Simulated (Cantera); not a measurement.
A Cantera script and what it prints.

```python
import numpy as np
import cantera as ct

gas_names = [...]  # 136 gases of nasa_gas.yaml made of C, H, N, O
cond_names = """
    C(gr) C6H6(L) C7H8(L) C8H18(L),n-octa H2O(s) H2O(L)
""".split()


# ... load() reads the species with a 1 bar reference pressure and builds the phases ...
atoms = {
    'C2H6': {'C': 2, 'H': 6},
    'O2': {'O': 2},
    'N2': {'N': 2},
}
top_T = {'C(gr)': 4500}  # K; cautious upper limits of use, not melting points


# ... equilibrate(T, P, feed) seeds the gas with the atoms and calls Mixture.equilibrate('TP', solver="vcs", rtol=1e-11, max_steps=5000) ...
results = []
feed = {'C2H6': 1, 'O2': 1.8, 'N2': 3}  # mol
T = 3000  # K
for P in [10, 160, 2500, 40000, 630000, 10000000]:
    mix = equilibrate(T, P, feed)
    results.append((T, P, feed, dict(zip(mix.species_names, mix.species_moles))))

top = {s: max(r[3][s] / sum(r[3][g] for g in gas_names) for r in results) for s in gas_names}
cols = sorted((s for s in top if top[s] > 1e-05), key=lambda s: -top[s])[:7]
seen = [c for c in cond_names if any(r[3].get(c, 0) > 1e-12 for r in results)]
print("log10 of partial pressures in bar; condensed amounts in mol")
print(f"{'P/Pa':>10s}" + "".join(f"{s[:9]:>10s}" for s in cols + seen))
for T, P, feed, n in results:
    ng = sum(n[g] for g in gas_names)
    print(f"{P:10.4g}" + "".join(f"{np.log10(max(n[s] / ng * P / 1e5, 1e-99)):10.3f}" for s in cols)
          + "".join(f"{n.get(c, 0):10.4g}" for c in seen))
```

Result:

```
log10 of partial pressures in bar; condensed amounts in mol
      P/Pa         H        N2        CO        H2       H2O         O        OH
        10    -4.324    -4.624    -4.799    -7.044    -9.649    -4.900    -7.408
       160    -3.139    -3.411    -3.587    -4.674    -6.106    -3.727    -5.049
      2500    -2.124    -2.152    -2.341    -2.645    -3.149    -2.800    -3.107
     4e+04    -1.395    -0.861    -1.076    -1.186    -1.317    -2.426    -2.004
   6.3e+05    -0.763     0.364     0.142     0.077     0.006    -2.365    -1.312
     1e+07    -0.153     1.572     1.348     1.296     1.232    -2.359    -0.696
```

Cantera equilibrium calculation (NASA polynomials, part measured and part estimated; ideal gas, pure solids and liquids). The ideal-gas law is rough above about 30 bar.
